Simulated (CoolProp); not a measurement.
R1123 at 298.15 K and 1.35 MPa is throttled through a valve to 0.892 MPa with no heat exchange. Each further row changes one setting.

Computed with CoolProp (reference Helmholtz-energy equation of state, Akasaka 2020).

```tsv
case	temperature change (K)	final density (kg/m³)
as stated	-7.1	34.2
outlet pressure 0.268 MPa	-17.0	9.76
outlet pressure 1.16 MPa	-2.9	45.5
```
